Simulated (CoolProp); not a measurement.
The fluid at 412.85 K and 1.61 MPa flows at 13 m/s in a round tube of 20 mm bore and 15 µm roughness, fully developed (64/Re and Nu = 3.66 if laminar; Colebrook and Gnielinski if turbulent). The same conditions are run with several fluids, on thermodynamics alone (safety and materials aside).

Model: reference Helmholtz-energy equation of state of each fluid (oxygen: Schmidt 1985; R1234ze(E): Thol 2016; R124: de Vries 1995; R125: Lemmon 2005; R404A: Lemmon 2003), in CoolProp. Blends and air are pseudo-pure fits.

Q: Rank oxygen, R1234ze(E), R124, R125, R404A by Reynolds number, highest first.

A: R124 (1070000), R1234ze(E) (920000), R125 (871000), R404A (758000), oxygen (146000)

| fluid | Darcy friction factor | pressure drop (Pa/m) | heat-transfer coefficient (W/(m² K)) | mass flow (kg/h) |
|---|---|---|---|---|
| oxygen | 0.0205 | 1300 | 543 | 221 |
| R1234ze(E) | 0.0187 | 4850 | 2310 | 901 |
| R124 | 0.0187 | 5910 | 2500 | 1100 |
| R125 | 0.0188 | 4840 | 2070 | 897 |
| R404A | 0.0188 | 3980 | 1860 | 736 |

Above 300 K oxygen's equation is extrapolated.

Transport values come from each fluid's own correlations; those of R1234ze(E), R124 are estimates that may be off by 10 % or more.
